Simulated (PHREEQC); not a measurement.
**Silver or lead bath: speciation**

Dissolve 3.8 mmol/kgw PbCl2 and 0.58 mmol/kgw HNO3 at 25 °C. It is in equilibrium with CO2 at log p = 0 (atm). Otherwise closed; pH follows from the charge balance.

All values are PHREEQC results (ion-association model, wateq4f.dat), not measurements.

Each row changes one thing in this solution. This is a speciation only: nothing precipitates in the calculation.

| case | pH | ionic strength (mol/kgw) | Cl- (mol/kgw) | Pb+2 (mol/kgw) | PbCl+ (mol/kgw) | PbHCO3+ (mol/kgw) | SI of Cerrusite (PbCO3) | SI of Cotunnite (PbCl2) |
|---|---|---|---|---|---|---|---|---|
| as made | 3.23 | 0.0108 | 0.00702 | 0.00316 | 0.000575 | 4.62e-5 | -1.26 | -2.32 |
| 0.0055 mol/kgw NiSO4 added | [?] | 0.0245 | 0.00721 | 0.00218 | 0.000341 | 3.38e-5 | -1.33 | -2.57 |
| PbCl2 from 0.0038 to 0.00418 mol/kgw | 3.22 | 0.0117 | 0.00767 | 0.00343 | 0.000673 | 4.96e-5 | -1.23 | [?] |
| PbCl2 from 0.0038 to 0.0076 mol/kgw | 3.22 | 0.0197 | 0.0134 | 0.00572 | 0.00175 | 7.48e-5 | -1.07 | -1.58 |
| PbCl2 from 0.0038 to 0.019 mol/kgw | 3.20 | 0.0431 | 0.0307 | 0.0118 | 0.00679 | 0.000128 | [?] | -0.68 |

### Question
Fill in the missing entries.

### Answer

- 0.0055 mol/kgw NiSO4 added, pH: 3.31
- PbCl2 from 0.0038 to 0.00418 mol/kgw, SI of Cotunnite (PbCl2): -2.21
- PbCl2 from 0.0038 to 0.019 mol/kgw, SI of Cerrusite (PbCO3): -0.88

Species that the database lacks are ignored. Some of these states are supersaturated (in Anglesite, for instance).
